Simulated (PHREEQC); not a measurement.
Part of a PHREEQC output (ion-association model, wateq4f.dat) (species under 1e-09 mol/kgw left out):

```
Initial solution 1.

-----------------------------Solution composition------------------------------

	Elements           Molality       Moles

	F                 2.201e-02   2.201e-02
	Si                1.600e-04   1.600e-04
	Tma               4.500e-05   4.500e-05

----------------------------Description of solution----------------------------

                                       pH  =   2.454      Charge balance
                                       pe  =   4.000
                        Activity of water  =   1.000
                 Ionic strength (mol/kgw)  =   3.944e-03
                       Mass of water (kg)  =   1.000e+00
                 Total alkalinity (eq/kg)  =  -2.196e-02
                       Temperature (°C)  =  25.00
                  Electrical balance (eq)  =   2.297e-18
 Percent error, 100*(Cat-|An|)/(Cat+|An|)  =   0.00
                               Iterations  =  10
                                  Total H  = 1.110338e+02
                                  Total O  = 5.550622e+01

----------------------------Distribution of species----------------------------

                                               Log       Log       Log    mole V
   Species          Molality    Activity  Molality  Activity     Gamma  cm³/mol

   H+              3.739e-03   3.514e-03    -2.427    -2.454    -0.027      0.00
   H2O             5.551e+01   9.996e-01     1.744    -0.000     0.000     18.07
F             2.201e-02
   HF              1.604e-02   1.605e-02    -1.795    -1.794     0.000     (0)
   F-              3.263e-03   3.046e-03    -2.486    -2.516    -0.030     (0)
   H2F2            6.709e-04   6.715e-04    -3.173    -3.173     0.000     (0)
   HF2-            2.010e-04   1.876e-04    -3.697    -3.727    -0.030     (0)
   SiF6-2          1.600e-04   1.225e-04    -3.796    -3.912    -0.116     (0)
Si            1.600e-04
   SiF6-2          1.600e-04   1.225e-04    -3.796    -3.912    -0.116     (0)
Tma           4.500e-05
   Tma+            4.500e-05   4.204e-05    -4.347    -4.376    -0.030     (0)

------------------------------Saturation indices-------------------------------

  Phase               SI** log IAP   log K(298 K,   1 atm)

  Chalcedony       -5.63     -9.18   -3.55  SiO2
  Cristobalite     -5.59     -9.18   -3.59  SiO2
  H2(g)           -12.91    -16.06   -3.15  H2
  H2O(g)           -1.51     -0.00    1.51  H2O
  O2(g)           -57.37    -60.26   -2.89  O2
  Quartz           -5.20     -9.18   -3.98  SiO2
  Silicagel        -6.16     -9.18   -3.02  SiO2
  SiO2(a)          -6.47     -9.18   -2.71  SiO2

**For a gas, SI = log10(fugacity). Fugacity = pressure * phi / 1 atm.
  For ideal gases, phi = 1.
```

Task: What share of the F does its main species hold, and what mean charge does dissolved F carry?

Result: HF holds 73 % of the F; over all its species the charge per F is -0.17.

Precipitation was switched off in this run. Species that the database lacks are ignored. (CH3)4N+ isn't in the database: it is added as a free cation with an ion size of 4 Å. wateq4f.dat counts part of the HF as a dimer, H2F2, which phreeqc.dat doesn't know; its constant is uncertain. SiF6-2 is the database's only silicon fluoride. Rows of some solids may be left out of the saturation table. The pe isn't typed and stays at its default of 4, so the indices of metals, sulfur and redox gases mean little.
